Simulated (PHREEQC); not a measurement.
Part of a PHREEQC output (ion-association model, wateq4f.dat) (species under 1e-09 mol/kgw left out):

```
Initial solution 1.

-----------------------------Solution composition------------------------------

	Elements           Molality       Moles

	Cs                3.400e-03   3.400e-03
	F                 1.204e-01   1.204e-01
	Si                1.500e-02   1.500e-02

----------------------------Description of solution----------------------------

                                       pH  =   1.626      Charge balance
                                       pe  =   4.000
                        Activity of water  =   0.999
                 Ionic strength (mol/kgw)  =   4.599e-02
                       Mass of water (kg)  =   1.000e+00
                 Total alkalinity (eq/kg)  =  -1.170e-01
                       Temperature (°C)  =  25.00
                  Electrical balance (eq)  =  -1.396e-12
 Percent error, 100*(Cat-|An|)/(Cat+|An|)  =  -0.00
                               Iterations  =  12
                                  Total H  = 1.110694e+02
                                  Total O  = 5.550622e+01

----------------------------Distribution of species----------------------------

                                               Log       Log       Log    mole V
   Species          Molality    Activity  Molality  Activity     Gamma  cm³/mol

   H+              2.759e-02   2.365e-02    -1.559    -1.626    -0.067      0.00
   H2O             5.551e+01   9.987e-01     1.744    -0.001     0.000     18.07
Cs            3.400e-03
   Cs+             3.400e-03   2.808e-03    -2.469    -2.552    -0.083     (0)
F             1.204e-01
   HF              2.581e-02   2.609e-02    -1.588    -1.584     0.005     (0)
   SiF6-2          1.500e-02   7.121e-03    -1.824    -2.147    -0.324     (0)
   H2F2            1.755e-03   1.773e-03    -2.756    -2.751     0.005     (0)
   F-              9.002e-04   7.355e-04    -3.046    -3.133    -0.088     (0)
   HF2-            9.010e-05   7.361e-05    -4.045    -4.133    -0.088     (0)
Si            1.500e-02
   SiF6-2          1.500e-02   7.121e-03    -1.824    -2.147    -0.324     (0)
   H4SiO4          9.355e-08   9.454e-08    -7.029    -7.024     0.005     (0)

------------------------------Saturation indices-------------------------------

  Phase               SI** log IAP   log K(298 K,   1 atm)

  Chalcedony       -3.47     -7.02   -3.55  SiO2
  Cristobalite     -3.44     -7.02   -3.59  SiO2
  H2(g)           -11.25    -14.40   -3.15  H2
  H2O(g)           -1.51     -0.00    1.51  H2O
  O2(g)           -60.68    -63.58   -2.89  O2
  Quartz           -3.04     -7.02   -3.98  SiO2
  Silicagel        -4.01     -7.02   -3.02  SiO2
  SiO2(a)          -4.31     -7.02   -2.71  SiO2

**For a gas, SI = log10(fugacity). Fugacity = pressure * phi / 1 atm.
  For ideal gases, phi = 1.
```

Question: What share of the F does its main species hold, and what mean charge does dissolved F carry?

Answer: SiF6-2 holds 75 % of the F; over all its species the charge per F is -0.26.

No solid was allowed to form. Complexes and solids missing from the database can't appear. SiF6-2 is the database's only silicon fluoride. Rows of some solids may be left out of the saturation table. The pe isn't typed and stays at its default of 4, so the indices of metals, sulfur and redox gases mean little.
